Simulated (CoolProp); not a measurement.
The fluid at 428.46 K and 0.0045 MPa expands adiabatically to 0.0023 MPa with isentropic efficiency 0.7. The same conditions are run with several fluids, on thermodynamics alone (safety and materials aside).

Values from CoolProp's reference Helmholtz-energy equation of state of each fluid (octamethylcyclotetrasiloxane (D4): Thol 2015; R143a: Lemmon and Jacobsen 2000; chlorine: Thol 2021; cis-2-butene: Lemmon 2005; n-dodecane: Lemmon 2004).

```tsv
fluid	work (kJ/kg)	final temperature (K)	final density (kg/m³)
octamethylcyclotetrasiloxane (D4)	5.59	425.0	0.193
R143a	19.4	411.7	[?]
chlorine	21.8	[?]	0.0510
cis-2-butene	29.1	[?]	[?]
n-dodecane	[?]	424.0	0.111
```

What belongs in the gaps?


- R143a, final density (kg/m³): 0.0565
- chlorine, final temperature (K): 384.7
- cis-2-butene, final temperature (K): 413.3
- cis-2-butene, final density (kg/m³): 0.0376
- n-dodecane, work (kJ/kg): 9.72
